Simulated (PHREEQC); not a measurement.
Part of a PHREEQC output (ion-association model, phreeqc.dat) (species under 1e-09 mol/kgw left out):

```
Initial solution 1.

-----------------------------Solution composition------------------------------

	Elements           Molality       Moles

	Mn(2)             9.600e-02   9.600e-02
	Na                9.200e-05   9.200e-05
	S(6)              2.160e-01   2.160e-01
	Zn                1.200e-01   1.200e-01

----------------------------Description of solution----------------------------

                                       pH  =   5.723      Charge balance
                                       pe  =   4.000
    Specific Conductance (µS/cm,  20°C)  = 11535
                        Density (g/cm³)  =   1.03119
                               Volume (L)  =   1.00260
                        Activity of water  =   0.995
                 Ionic strength (mol/kgw)  =   4.310e-01
                       Mass of water (kg)  =   1.000e+00
                 Total alkalinity (eq/kg)  =   9.676e-15
                       Temperature (°C)  =  20.00
                  Electrical balance (eq)  =  -9.664e-12
 Percent error, 100*(Cat-|An|)/(Cat+|An|)  =  -0.00
                               Iterations  =   8
                                  Total H  = 1.110124e+02
                                  Total O  = 5.637041e+01

----------------------------Distribution of species----------------------------

                                               Log       Log       Log    mole V
   Species          Molality    Activity  Molality  Activity     Gamma  cm³/mol

   H+              2.455e-06   1.892e-06    -5.610    -5.723    -0.113      0.00
   OH-             5.568e-09   3.600e-09    -8.254    -8.444    -0.189     -3.30
   H2O             5.551e+01   9.949e-01     1.744    -0.002     0.000     18.05
Mn(2)         9.600e-02
   Mn+2            5.657e-02   1.489e-02    -1.247    -1.827    -0.580    -16.92
   MnSO4           3.943e-02   4.355e-02    -1.404    -1.361     0.043     24.92
   MnOH+           1.921e-07   1.329e-07    -6.716    -6.876    -0.160     (0)
Na            9.200e-05
   Na+             8.437e-05   6.091e-05    -4.074    -4.215    -0.141     -0.94
   NaSO4-          7.631e-06   5.358e-06    -5.117    -5.271    -0.154     19.61
S(6)          2.160e-01
   SO4-2           8.230e-02   1.813e-02    -1.085    -1.742    -0.657     16.05
   ZnSO4           4.338e-02   4.790e-02    -1.363    -1.320     0.043     22.58
   MnSO4           3.943e-02   4.355e-02    -1.404    -1.361     0.043     24.92
   Zn(SO4)2-2      2.546e-02   7.340e-03    -1.594    -2.134    -0.540    -11.70
   NaSO4-          7.631e-06   5.358e-06    -5.117    -5.271    -0.154     19.61
   HSO4-           4.089e-06   2.996e-06    -5.388    -5.523    -0.135     40.44
Zn            1.200e-01
   Zn+2            5.116e-02   1.172e-02    -1.291    -1.931    -0.640    -23.97
   ZnSO4           4.338e-02   4.790e-02    -1.363    -1.320     0.043     22.58
   Zn(SO4)2-2      2.546e-02   7.340e-03    -1.594    -2.134    -0.540    -11.70
   ZnOH+           6.272e-06   4.596e-06    -5.203    -5.338    -0.135     (0)
   Zn(OH)2         3.696e-08   4.081e-08    -7.432    -7.389     0.043     (0)

------------------------------Saturation indices-------------------------------

  Phase               SI** log IAP   log K(293 K,   1 atm)

  H2(g)           -19.49    -22.57   -3.09  H2
  H2O(g)           -1.64     -0.00    1.63  H2O
  Hausmannite     -13.99     48.29   62.29  Mn3O4
  Manganite        -6.00     19.34   25.34  MnOOH
  O2(g)           -46.02    -48.88   -2.85  O2
  Pyrochroite      -5.59      9.61   15.20  Mn(OH)2
  Pyrolusite      -13.14     29.06   42.19  MnO2:H2O
  Zn(OH)2(e)       -1.99      9.51   11.50  Zn(OH)2

**For a gas, SI = log10(fugacity). Fugacity = pressure * phi / 1 atm.
  For ideal gases, phi = 1.
```

### Question
What share of the Mn does its main species hold, and what mean charge does dissolved Mn carry?

### Answer
Mn+2 holds 59 % of the Mn; over all its species the charge per Mn is 1.18.

This is a speciation only: nothing precipitates in the calculation. Species that the database lacks are ignored. Rows of some solids may be left out of the saturation table. The pe isn't typed and stays at its default of 4, so the indices of metals, sulfur and redox gases mean little. The printed conductance leaves out ions that have no diffusion coefficient in the database.
